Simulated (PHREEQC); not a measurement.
Predominance of As at 10 °C: total As 0.002 mol/kgw, C(4) 0.023, in an inert sodium salt; pH is set by adding NaOH or an inert acid, and the ionic strength runs from 0.17 to 0.30 mol/kgw over the map. No CO2 enters from the air. The second axis is pe, inside the stability field of water, with full redox equilibrium; C(-4) is shut off. The run lets Arsenolite, As_native precipitate or redissolve, and no other solid.  Each point names the form that holds most of the As.

All values are PHREEQC results (ion-association model, wateq4f.dat), not measurements.

Which form predominates at each of these points? (1) pH 4, pe 3 (Eh 0.17 V); (2) pH 1, pe 19 (Eh 1.07 V); (3) pH 8, pe 1 (Eh 0.06 V); (4) pH 13, pe 6 (Eh 0.34 V); (5) pH 1, pe 14 (Eh 0.79 V); (6) pH 13, pe -1 (Eh -0.06 V); (7) pH 4, pe -2 (Eh -0.11 V).

(1) H3AsO3 (aq); (2) H3AsO4 (aq); (3) HAsO4-2; (4) AsO4-3; (5) H3AsO4 (aq); (6) AsO4-3; (7) As_native (solid).

Phases and species missing from the database can't appear, and slow reactions may keep a real system off this map. At this temperature some constants are extrapolated from 25 °C, and those without enthalpy data are left unchanged.
